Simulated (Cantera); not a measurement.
A closed system holds: 1 mol Ti(NMe2)4, 0.076 mol O2, equilibrated at 1625 °C and 7.50 Torr.

Method: chemical equilibrium by Gibbs-energy minimisation in Cantera with the NASA 1993 tables (ideal gas, pure condensed phases). Candidate condensed phases: C, C6H6, C7H8, C8H18, H2O, Ti, TiC, TiN, TiO, TiO2, Ti2O3, Ti3O5, Ti4O7; 139 gas species. The feed counts by its element totals alone. TiC: taken at fixed stoichiometry. The numbers say what is thermodynamically allowed, not how fast it happens.

Base state: H2 0.839, N2 0.139, CO 0.0107, H 0.00716, HCN 0.00330, C2H2 (acetylene) 0.000316, HNC 0.000154 (mole fractions); condensed: C(graphite) + TiC(s).

Task: What changes in the equilibrium state with this change: temperature from 1625 °C to 1750 °C?

Result: 
```tsv
species	before	after
H2	0.839	0.828
N2	0.139	0.137
H	0.00716	0.0173
HCN	0.00330	0.00544
CO	0.0107	0.0106
C2H2 (acetylene)	0.000316	0.000740
HNC	0.000154	0.000322
C(graphite), mol	6.79	6.74
TiC(s), mol	1.00	1.000
```
